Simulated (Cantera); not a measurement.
A perfectly stirred reactor is fed with C2H4 : O2 : N2 = 1 : 1.88 : 7.05 (molar parts), equivalence ratio 1.6, at 500000 Pa; it is adiabatic with a 673 K inlet, and is followed from long to short residence time, starting on the burning branch (τ in s: 0.057, 0.026, 0.011, 0.0052, 0.0023, 0.001, 0.00047, 0.00021, 9.5e-05, 4.3e-05, 1.9e-05, 8.7e-06).

Model: GRI-Mech 3.0 (53 species, 325 reactions), integrated in Cantera. GRI-Mech 3.0 was tuned for natural gas; its chemistry of ethylene as a main component is partial and can be far from experiment.

Q: What does this change do: O2 1.88 to 2.8 parts?

A: 
| quantity | before | after |
|---|---|---|
| blow-out, bracketed by the residence times tried | burning at 8.70 µs, the shortest tried | burning at 8.70 µs, the shortest tried |
| x(C2H4) at τ = 57.0 ms | 7.98e-7 | 7.45e-8 |
| x(O2) at τ = 57.0 ms | 2.52e-5 | 0.0156 |
| x(HCO) at τ = 57.0 ms | 2.48e-7 | 1.73e-7 |
| x(CH4) at τ = 57.0 ms | 7.40e-6 | 4.07e-9 |
| x(H2O2) at τ = 57.0 ms | 6.09e-9 | 5.72e-7 |
| x(C2H4) at τ = 0.470 ms | 4.16e-5 | 8.38e-6 |
| x(O2) at τ = 0.470 ms | 0.000710 | 0.0184 |
| x(HCO) at τ = 0.470 ms | 1.81e-6 | 8.90e-7 |
| x(CH4) at τ = 0.470 ms | 6.72e-5 | 4.08e-7 |
| x(H2O2) at τ = 0.470 ms | 5.85e-8 | 5.80e-7 |
